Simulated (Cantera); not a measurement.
Feed: 1 mol CF4, 0.61 mol CH4, held at 2700 K and 0.260 bar.

Equilibrium computed with Cantera from the NASA thermochemical tables; the gas is ideal and each condensed phase is pure. Candidate condensed phases: C, C6H6, C7H8, C8H18; 95 gas species. Gases not in the tables: C2F6 and larger saturated fluorocarbons. Kinetics and transport are ignored.

Base state: HF 0.712, CF2 0.138, F 0.131, CF4 0.00802, CF 0.00751, CF3 0.00355, H 0.000229, C3 3.38e-5 (mole fractions); condensed: C(graphite).

### Question
What changes in the equilibrium state with this change: CF4 replaced by CHF3?

### Answer
```json
[
 {"species": "HF", "before": "0.712", "after": "0.917"},
 {"species": "H2", "before": "4.23e-6", "after": "0.0539"},
 {"species": "H", "before": "0.000229", "after": "0.0259"},
 {"species": "CF2", "before": "0.138", "after": "1.79e-5"},
 {"species": "F", "before": "0.131", "after": "0.00149"},
 {"species": "CF4", "before": "0.00802", "after": "<1e-9"},
 {"species": "CF3", "before": "0.00355", "after": "5.27e-9"},
 {"species": "C2H2 (acetylene)", "before": "9.99e-8", "after": "0.00127"},
 {"species": "C4H2", "before": "<1e-9", "after": "1.25e-5"},
 {"species": "C2F2", "before": "3.00e-5", "after": "3.90e-9"},
 {"species": "C(graphite), mol", "before": "1.07", "after": "1.60"}
]
```

### Question
What changes in the equilibrium state with this change: CH4 from 0.61 to 0.042 mol?

### Answer
```tsv
species	before	after
F	0.131	0.436
CF2	0.138	0.277
CF4	0.00802	0.180
HF	0.712	0.0783
CF3	0.00355	0.0239
C3	3.38e-5	2.01e-7
H	0.000229	7.56e-6
C(graphite), mol	1.07	0
```
The tables' values for C2F4 are old estimates; treat these amounts as uncertain.
